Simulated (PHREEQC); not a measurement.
LiOH is added in steps, without added water, to 1 kg of water holding 0.00024 mol/kgw H4SiO4, at 8.6 °C. Oxygen is held at 0.21 atm. The system is closed to CO2. Nothing may precipitate in this run.

Base run: PHREEQC, ion-association model, wateq4f.dat. Each further column changes one thing. The table gives pH.

```json
[
 {"LiOH added (mol)": "0", "base": "6.84", "H4SiO4 from 0.00024 to 0.00048 mol/kgw": "6.70", "temperature from 8.6 to 45 °C": "6.49", "solids may form": "6.84"},
 {"LiOH added (mol)": "5.625e-05", "base": "9.50", "H4SiO4 from 0.00024 to 0.00048 mol/kgw": "9.19", "temperature from 8.6 to 45 °C": "8.77", "solids may form": "9.50"},
 {"LiOH added (mol)": "0.0001125", "base": "9.90", "H4SiO4 from 0.00024 to 0.00048 mol/kgw": "9.54", "temperature from 8.6 to 45 °C": "9.10", "solids may form": "9.90"},
 {"LiOH added (mol)": "0.0001688", "base": "10.17", "H4SiO4 from 0.00024 to 0.00048 mol/kgw": "9.77", "temperature from 8.6 to 45 °C": "?", "solids may form": "10.17"},
 {"LiOH added (mol)": "0.000225", "base": "10.40", "H4SiO4 from 0.00024 to 0.00048 mol/kgw": "9.96", "temperature from 8.6 to 45 °C": "?", "solids may form": "10.40"},
 {"LiOH added (mol)": "0.0002812", "base": "10.58", "H4SiO4 from 0.00024 to 0.00048 mol/kgw": "10.12", "temperature from 8.6 to 45 °C": "9.59", "solids may form": "10.58"},
 {"LiOH added (mol)": "0.0003188", "base": "10.69", "H4SiO4 from 0.00024 to 0.00048 mol/kgw": "10.22", "temperature from 8.6 to 45 °C": "?", "solids may form": "10.69"},
 {"LiOH added (mol)": "0.000375", "base": "10.82", "H4SiO4 from 0.00024 to 0.00048 mol/kgw": "10.37", "temperature from 8.6 to 45 °C": "9.75", "solids may form": "10.82"},
 {"LiOH added (mol)": "0.0004312", "base": "10.92", "H4SiO4 from 0.00024 to 0.00048 mol/kgw": "10.51", "temperature from 8.6 to 45 °C": "9.83", "solids may form": "10.92"},
 {"LiOH added (mol)": "0.0004875", "base": "11.01", "H4SiO4 from 0.00024 to 0.00048 mol/kgw": "10.64", "temperature from 8.6 to 45 °C": "9.90", "solids may form": "11.01"},
 {"LiOH added (mol)": "0.0005437", "base": "11.09", "H4SiO4 from 0.00024 to 0.00048 mol/kgw": "10.75", "temperature from 8.6 to 45 °C": "9.96", "solids may form": "11.09"},
 {"LiOH added (mol)": "0.0006", "base": "11.15", "H4SiO4 from 0.00024 to 0.00048 mol/kgw": "10.86", "temperature from 8.6 to 45 °C": "?", "solids may form": "11.15"}
]
```

Problem. Complete the blanks.

Solution. 
- 0.0001688, temperature from 8.6 to 45 °C: 9.31
- 0.000225, temperature from 8.6 to 45 °C: 9.47
- 0.0003188, temperature from 8.6 to 45 °C: 9.66
- 0.0006, temperature from 8.6 to 45 °C: 10.02

Away from 25 °C the constants follow the database's enthalpies or fits; those with neither stay at their 25 °C values. Solids allowed in the column 'solids may form': SiO2(a).
